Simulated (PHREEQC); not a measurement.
PHREEQC input (ion-association model, wateq4f.dat):

```
SOLUTION 1
  temp 5
  units mmol/kgw
  pH 7 charge
  F 32.38
  N(-3) 8.94
  Si 4.3
END
```

Output:

```
Initial solution 1.

-----------------------------Solution composition------------------------------

	Elements           Molality       Moles

	F                 3.238e-02   3.238e-02
	N(-3)             8.940e-03   8.940e-03
	Si                4.300e-03   4.300e-03

----------------------------Description of solution----------------------------

                                       pH  =   2.737      Charge balance
                                       pe  =   4.000
                        Activity of water  =   1.000
                 Ionic strength (mol/kgw)  =   1.527e-02
                       Mass of water (kg)  =   1.000e+00
                 Total alkalinity (eq/kg)  =  -2.344e-02
                       Temperature (°C)  =   5.00
                  Electrical balance (eq)  =  -6.940e-11
 Percent error, 100*(Cat-|An|)/(Cat+|An|)  =  -0.00
                               Iterations  =  10
                                  Total H  = 1.110544e+02
                                  Total O  = 5.550622e+01

----------------------------Distribution of species----------------------------

                                               Log       Log       Log    mole V
   Species          Molality    Activity  Molality  Activity     Gamma  cm³/mol

   H+              2.030e-03   1.831e-03    -2.693    -2.737    -0.045      0.00
   OH-             1.144e-12   1.011e-12   -11.941   -11.995    -0.054     (0)
   H2O             5.551e+01   9.996e-01     1.744    -0.000     0.000     18.02
F             3.238e-02
   SiF6-2          4.300e-03   2.692e-03    -2.367    -2.570    -0.203     (0)
   HF              4.014e-03   4.028e-03    -2.396    -2.395     0.002     (0)
   F-              2.341e-03   2.070e-03    -2.631    -2.684    -0.054     (0)
   H2F2            8.386e-05   8.415e-05    -4.076    -4.075     0.002     (0)
   HF2-            2.939e-05   2.598e-05    -4.532    -4.585    -0.054     (0)
H(0)          5.855e-17
   H2              2.927e-17   2.938e-17   -16.534   -16.532     0.002     (0)
N(-3)         8.940e-03
   NH4+            8.940e-03   7.929e-03    -2.049    -2.101    -0.052     (0)
   NH3             5.407e-10   5.407e-10    -9.267    -9.267     0.000     (0)
O(0)          0.000e+00
   O2              0.000e+00   0.000e+00   -66.236   -66.235     0.002     (0)
Si            4.300e-03
   SiF6-2          4.300e-03   2.692e-03    -2.367    -2.570    -0.203     (0)
   H4SiO4          2.786e-07   2.796e-07    -6.555    -6.553     0.002     (0)
   H3SiO4-         1.146e-14   1.015e-14   -13.941   -13.993    -0.053     (0)
   H2SiO4-2        1.379e-25   8.686e-26   -24.860   -25.061    -0.201     (0)

------------------------------Saturation indices-------------------------------

  Phase               SI** log IAP   log K(278 K,   1 atm)

  Chalcedony       -2.75     -6.55   -3.80  SiO2
  Cristobalite     -2.68     -6.55   -3.88  SiO2
  H2(g)           -13.47    -16.53   -3.06  H2
  H2O(g)           -2.06     -0.00    2.06  H2O
  NH3(g)          -11.47     -9.27    2.20  NH3
  O2(g)           -63.52    -66.23   -2.71  O2
  Quartz           -2.26     -6.55   -4.30  SiO2
  Silicagel        -3.30     -6.55   -3.25  SiO2
  SiO2(a)          -3.67     -6.55   -2.89  SiO2

**For a gas, SI = log10(fugacity). Fugacity = pressure * phi / 1 atm.
  For ideal gases, phi = 1.
```

Precipitation was switched off in this run. At this temperature some constants are extrapolated from 25 °C, and those without enthalpy data are left unchanged. SiF6-2 is the database's only silicon fluoride. Rows of some solids may be left out of the saturation table. The pe isn't typed and stays at its default of 4, so the indices of metals, sulfur and redox gases mean little. Solids whose constants lack an enthalpy keep their 25 °C log K in the table.
